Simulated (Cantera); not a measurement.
Predominance diagram of Mg at 1275 K against the partial pressures of O2 and Cl2 (log10, bar). Source: NASA polynomial tables (part measured, part estimated), evaluated in Cantera. Candidates: Mg(l), MgCl2(l), MgO(s). Only these pure phases compete in this equilibrium. Not in the tables: oxide halides.

Problem. Which phase is stable at these pairs, and which metal-bearing vapour leads over it? (-0.1, -27); (-3.9, -24.3); (-10, 0); (-6.1, -8.1); (-7.8, -2.7); (-8.9, -24.3); (-2.3, -18.9)

Solution. 
```tsv
log p(O2)	log p(Cl2)	phase	chief vapour	log p (bar)
-0.1	-27	MgO(s)	MgO	-17.4
-3.9	-24.3	MgO(s)	Mg	-17.3
-10	0	MgCl2(l)	MgCl2	-1.6
-6.1	-8.1	MgO(s)	MgCl2	-7.0
-7.8	-2.7	MgCl2(l)	MgCl2	-1.6
-8.9	-24.3	MgO(s)	Mg	-14.8
-2.3	-18.9	MgO(s)	MgO	-17.4
```
